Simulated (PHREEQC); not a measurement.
Part of a PHREEQC output (ion-association model, wateq4f.dat) (species under 1e-09 mol/kgw left out):

```
Initial solution 1.

-----------------------------Solution composition------------------------------

	Elements           Molality       Moles

	C(4)              2.500e-04   2.500e-04
	K                 3.850e-02   3.850e-02
	Si                1.100e-03   1.100e-03

----------------------------Description of solution----------------------------

                                       pH  =  12.482      Charge balance
                                       pe  =   4.000
                        Activity of water  =   0.999
                 Ionic strength (mol/kgw)  =   3.903e-02
                       Mass of water (kg)  =   1.000e+00
                 Total alkalinity (eq/kg)  =   3.850e-02
                       Total CO2 (mol/kg)  =   2.500e-04
                       Temperature (°C)  =  25.00
                  Electrical balance (eq)  =  -1.180e-16
 Percent error, 100*(Cat-|An|)/(Cat+|An|)  =  -0.00
                               Iterations  =  11
                                  Total H  = 1.110521e+02
                                  Total O  = 5.554799e+01

----------------------------Distribution of species----------------------------

                                               Log       Log       Log    mole V
   Species          Molality    Activity  Molality  Activity     Gamma  cm³/mol

   OH-             3.662e-02   3.031e-02    -1.436    -1.518    -0.082     (0)
   H2O             5.551e+01   9.987e-01     1.744    -0.001     0.000     18.07
C(4)          2.500e-04
   CO3-2           2.490e-04   1.252e-04    -3.604    -3.902    -0.298     (0)
   HCO3-           1.046e-06   8.806e-07    -5.981    -6.055    -0.075     (0)
K             3.850e-02
   K+              3.850e-02   3.191e-02    -1.415    -1.496    -0.082     (0)
Si            1.100e-03
   H3SiO4-         8.191e-04   6.813e-04    -3.087    -3.167    -0.080     (0)
   H2SiO4-2        2.794e-04   1.405e-04    -3.554    -3.852    -0.298     (0)
   H4SiO4          1.510e-06   1.524e-06    -5.821    -5.817     0.004     (0)

------------------------------Saturation indices-------------------------------

  Phase               SI** log IAP   log K(298 K,   1 atm)

  Chalcedony       -2.26     -5.82   -3.55  SiO2
  CO2(g)          -10.72    -12.18   -1.47  CO2
  Cristobalite     -2.23     -5.82   -3.59  SiO2
  H2(g)           -32.96    -36.11   -3.15  H2
  H2O(g)           -1.51     -0.00    1.51  H2O
  O2(g)           -17.26    -20.15   -2.89  O2
  Quartz           -1.84     -5.82   -3.98  SiO2
  Silicagel        -2.80     -5.82   -3.02  SiO2
  SiO2(a)          -3.10     -5.82   -2.71  SiO2

**For a gas, SI = log10(fugacity). Fugacity = pressure * phi / 1 atm.
  For ideal gases, phi = 1.
```

Problem. What share of the Si does its main species hold, and what mean charge does dissolved Si carry?

Solution. H3SiO4- holds 74 % of the Si; over all its species the charge per Si is -1.25.

No solid was allowed to form. Rows of some solids may be left out of the saturation table. The pe isn't typed and stays at its default of 4, so the indices of metals, sulfur and redox gases mean little.
